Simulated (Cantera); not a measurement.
An adiabatic, constant-volume homogeneous reactor starts with 2.97 % C₂H₄, 15.9 % O₂, 59.7 % N₂, 21.4 % H₂O, at 1123 K and 20.0 bar.

Computed with Cantera and GRI-Mech 3.0 (53 species, 325 reactions). GRI-Mech 3.0 was tuned for natural gas; its chemistry of ethylene as a main component is partial and can be far from experiment. The pressure lies above the range GRI-Mech 3.0 was tuned for (to about 10 atm).

One state of this run: T (K) = 2299; P (bar) = 41.0; x C₂H₄ = <1e-12; x O₂ = 0.0659; x H₂O = 0.271; x H₂O₂ = 1.96e-6; x HCO = 9.32e-11; x HO₂ = 1.41e-5; x CH₂O = 2.33e-12. x: mole fraction; the columns are a selection and need not sum to one.

Which value of t (s) does it belong to?
A) 0.000346
B) 0.0289
C) 1.00e-5
D) 5.88e-5

B, 0.0289
